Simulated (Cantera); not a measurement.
A perfectly stirred reactor is fed with CH4 : CO2 = 1 : 1 (molar parts), at 100.0 Torr; it is held at 1275 K, and followed from long to short residence time.

Computed with Cantera and GRI-Mech 3.0 (53 species, 325 reactions).

Task: What does this change do: pressure from 100.0 Torr to 1.90 bar?

Result: 
```
quantity                 before     after
----------------------  -------  --------
x(CH4) at τ = 7.90 s      0.493     0.462
x(CO2) at τ = 7.90 s      0.498     0.480
x(H2) at τ = 7.90 s     0.00551    0.0277
x(H2O2) at τ = 7.90 s    <1e-12    <1e-12
x(CH2O) at τ = 7.90 s   3.90e-7   1.31e-7
x(CH4) at τ = 0.160 s     0.500     0.499
x(CO2) at τ = 0.160 s     0.500     0.500
x(H2) at τ = 0.160 s    4.17e-5  0.000407
x(H2O2) at τ = 0.160 s   <1e-12    <1e-12
x(CH2O) at τ = 0.160 s  5.15e-8   9.03e-8
```

Task: What does this change do: pressure from 100.0 Torr to 2.80 bar?

Result: 
```
quantity                 before     after
----------------------  -------  --------
x(CH4) at τ = 7.90 s      0.493     0.454
x(CO2) at τ = 7.90 s      0.498     0.475
x(H2) at τ = 7.90 s     0.00551    0.0312
x(H2O2) at τ = 7.90 s    <1e-12    <1e-12
x(CH2O) at τ = 7.90 s   3.90e-7   1.14e-7
x(CH4) at τ = 0.160 s     0.500     0.499
x(CO2) at τ = 0.160 s     0.500     0.500
x(H2) at τ = 0.160 s    4.17e-5  0.000530
x(H2O2) at τ = 0.160 s   <1e-12    <1e-12
x(CH2O) at τ = 0.160 s  5.15e-8   8.52e-8
```
